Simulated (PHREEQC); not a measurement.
PHREEQC input (ion-association model, phreeqc.dat):

```
SOLUTION 1
  temp 85
  units mmol/kgw
  pH 7 charge
  F 1.35
  Na 0.15
END
```

Output:

```
Initial solution 1.

-----------------------------Solution composition------------------------------

	Elements           Molality       Moles

	F                 1.350e-03   1.350e-03
	Na                1.500e-04   1.500e-04

----------------------------Description of solution----------------------------

                                       pH  =   3.459      Charge balance
                                       pe  =   4.000
    Specific Conductance (µS/cm,  85°C)  = 419
                        Density (g/cm³)  =   0.96863
                               Volume (L)  =   1.03242
                        Activity of water  =   1.000
                 Ionic strength (mol/kgw)  =   5.070e-04
                       Mass of water (kg)  =   1.000e+00
                 Total alkalinity (eq/kg)  =  -1.200e-03
                       Temperature (°C)  =  85.00
                  Electrical balance (eq)  =   4.126e-17
 Percent error, 100*(Cat-|An|)/(Cat+|An|)  =   0.00
                               Iterations  =   8
                                  Total H  = 1.110136e+02
                                  Total O  = 5.550622e+01

----------------------------Distribution of species----------------------------

                                               Log       Log       Log    mole V
   Species          Molality    Activity  Molality  Activity     Gamma  cm³/mol

   H+              3.570e-04   3.471e-04    -3.447    -3.459    -0.012      0.00
   OH-             9.498e-10   9.225e-10    -9.022    -9.035    -0.013     -4.93
   H2O             5.551e+01   1.000e+00     1.744    -0.000     0.000     18.60
F             1.350e-03
   HF              8.412e-04   8.413e-04    -3.075    -3.075     0.000     13.97
   F-              5.052e-04   4.907e-04    -3.297    -3.309    -0.013     -2.99
   HF2-            1.792e-06   1.741e-06    -5.747    -5.759    -0.013     22.10
   NaF             4.113e-08   4.113e-08    -7.386    -7.386     0.000      8.50
H(0)          1.038e-18
   H2              5.188e-19   5.188e-19   -18.285   -18.285     0.000     28.57
Na            1.500e-04
   Na+             1.500e-04   1.457e-04    -3.824    -3.837    -0.013      0.12
   NaF             4.113e-08   4.113e-08    -7.386    -7.386     0.000      8.50
   NaOH            1.344e-23   1.344e-23   -22.872   -22.872     0.000     (0)
O(0)          4.078e-40
   O2              2.039e-40   2.039e-40   -39.691   -39.691     0.000     33.36

------------------------------Saturation indices-------------------------------

  Phase               SI** log IAP   log K(358 K,   1 atm)

  H2(g)           -15.16    -18.28   -3.12  H2
  H2O(g)           -0.25     -0.00    0.25  H2O
  O2(g)           -36.58    -39.69   -3.11  O2

**For a gas, SI = log10(fugacity). Fugacity = pressure * phi / 1 atm.
  For ideal gases, phi = 1.
```

This is a speciation only: nothing precipitates in the calculation. At this temperature some constants are extrapolated from 25 °C, and those without enthalpy data are left unchanged. Rows of some solids may be left out of the saturation table. The pe isn't typed and stays at its default of 4, so the indices of metals, sulfur and redox gases mean little. Solids whose constants lack an enthalpy keep their 25 °C log K in the table.
